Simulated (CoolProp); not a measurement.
The fluid at 279.5 K and 0.157 MPa is throttled through a valve to 0.0312 MPa with no heat exchange. The same conditions are run with several fluids, on thermodynamics alone (safety and materials aside).

Model: reference Helmholtz-energy equation of state of each fluid (propylene: Lemmon 2013; C2F6 (R116): Lemmon 2006; oxygen: Schmidt 1985; CF3OCH3 (HFE-143m): Akasaka 2012; R22: Kamei 1995), in CoolProp.

```json
[
 {"fluid": "propylene", "temperature change (K)": "-2.7", "final density (kg/m³)": "0.574"},
 {"fluid": "C2F6 (R116)", "temperature change (K)": "-1.3", "final density (kg/m³)": "1.87"},
 {"fluid": "oxygen", "temperature change (K)": "-0.4", "final density (kg/m³)": "0.430"},
 {"fluid": "CF3OCH3 (HFE-143m)", "temperature change (K)": "-4.0", "final density (kg/m³)": "1.38"},
 {"fluid": "R22", "temperature change (K)": "-3.4", "final density (kg/m³)": "1.18"}
]
```
